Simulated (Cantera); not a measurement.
Mixture: C2H4 : O2 : N2 = 2.5 : 3 : 11.3 (molar parts), equivalence ratio 2.5, at 10.0 bar, adiabatic and at constant volume. Ignition delay is the time to a rise of 400 K.

Cantera simulation using GRI-Mech 3.0 (53 species, 325 reactions); the numbers are that mechanism's predictions, not measurements. GRI-Mech 3.0 was tuned for natural gas; its chemistry of ethylene as a main component is partial and can be far from experiment.

Q: Predict: delay at 1073 K; delay at 1123 K; delay at 1173 K; delay at 1223 K; delay at 1273 K; delay at 1323 K; apparent activation energy between 1223 and 1323 K.

A: 
```json
{
 "delay at 1073 K": "17.2 ms",
 "delay at 1123 K": "5.81 ms",
 "delay at 1173 K": "1.79 ms",
 "delay at 1223 K": "0.518 ms",
 "delay at 1273 K": "0.157 ms",
 "delay at 1323 K": "54.5 µs",
 "apparent activation energy between 1223 and 1323 K": "300 kJ/mol"
}
```
